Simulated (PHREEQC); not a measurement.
PHREEQC input (ion-association model, wateq4f.dat):

```
SOLUTION_MASTER_SPECIES
  Tma  Tma+  0  Tma  74.145  # tetramethylammonium, taken as a free cation
SOLUTION_SPECIES
  Tma+ = Tma+
    -log_k 0
    -gamma 4.0 0
SOLUTION 1
  temp 25
  units mol/kgw
  pH 7 charge
  F 0.0076
  Tma 0.0061
  S(6) 0.0073
END
```

Output:

```
Initial solution 1.

-----------------------------Solution composition------------------------------

	Elements           Molality       Moles

	F                 7.600e-03   7.600e-03
	S(6)              7.300e-03   7.300e-03
	Tma               6.100e-03   6.100e-03

----------------------------Description of solution----------------------------

                                       pH  =   2.195      Charge balance
                                       pe  =   4.000
                        Activity of water  =   1.000
                 Ionic strength (mol/kgw)  =   1.839e-02
                       Mass of water (kg)  =   1.000e+00
                 Total alkalinity (eq/kg)  =  -1.610e-02
                       Temperature (°C)  =  25.00
                  Electrical balance (eq)  =  -2.888e-12
 Percent error, 100*(Cat-|An|)/(Cat+|An|)  =  -0.00
                               Iterations  =   7
                                  Total H  = 1.110285e+02
                                  Total O  = 5.553542e+01

----------------------------Distribution of species----------------------------

                                               Log       Log       Log    mole V
   Species          Molality    Activity  Molality  Activity     Gamma  cm³/mol

   H+              7.149e-03   6.381e-03    -2.146    -2.195    -0.049      0.00
   OH-             1.800e-12   1.568e-12   -11.745   -11.805    -0.060     (0)
   H2O             5.551e+01   9.995e-01     1.744    -0.000     0.000     18.07
F             7.600e-03
   HF              6.547e-03   6.575e-03    -2.184    -2.182     0.002     (0)
   F-              7.886e-04   6.871e-04    -3.103    -3.163    -0.060     (0)
   H2F2            1.122e-04   1.127e-04    -3.950    -3.948     0.002     (0)
   HF2-            1.989e-05   1.733e-05    -4.701    -4.761    -0.060     (0)
H(0)          5.741e-16
   H2              2.870e-16   2.883e-16   -15.542   -15.540     0.002     (0)
O(0)          0.000e+00
   O2              0.000e+00   0.000e+00   -61.302   -61.300     0.002     (0)
S(6)          7.300e-03
   SO4-2           5.141e-03   3.048e-03    -2.289    -2.516    -0.227     (0)
   HSO4-           2.159e-03   1.891e-03    -2.666    -2.723    -0.058     (0)
Tma           6.100e-03
   Tma+            6.100e-03   5.329e-03    -2.215    -2.273    -0.059     (0)

------------------------------Saturation indices-------------------------------

  Phase               SI** log IAP   log K(298 K,   1 atm)

  H2(g)           -12.39    -15.54   -3.15  H2
  H2O(g)           -1.51     -0.00    1.51  H2O
  O2(g)           -58.41    -61.30   -2.89  O2

**For a gas, SI = log10(fugacity). Fugacity = pressure * phi / 1 atm.
  For ideal gases, phi = 1.
```

No solid was allowed to form. (CH3)4N+ isn't in the database: it is added as a free cation with an ion size of 4 Å. Rows of some solids may be left out of the saturation table. The pe isn't typed and stays at its default of 4, so the indices of metals, sulfur and redox gases mean little.
